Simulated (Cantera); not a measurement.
An isothermal, constant-pressure homogeneous reactor starts with C2H4 : O2 : N2 = 0.0057 : 0.034 : 1 (molar parts), equivalence ratio 0.50, at 1375 K and 1.00 atm.

Computed with Cantera and GRI-Mech 3.0 (53 species, 325 reactions). GRI-Mech 3.0 was tuned for natural gas; its chemistry of ethylene as a main component is partial and can be far from experiment.

One state of this run: x C2H4 = <1e-12; x O2 = 0.0168; x H = 0.000139; x O = 0.000338; x CO = 0.00148; x H2 = 0.000119. x: mole fraction; the columns are a selection and need not sum to one.

**Question.** Which value of t (s) does it belong to?
(A) 0.00215
(B) 0.000464
(C) 0.215
(D) 0.000100

**Answer.** A, 0.00215
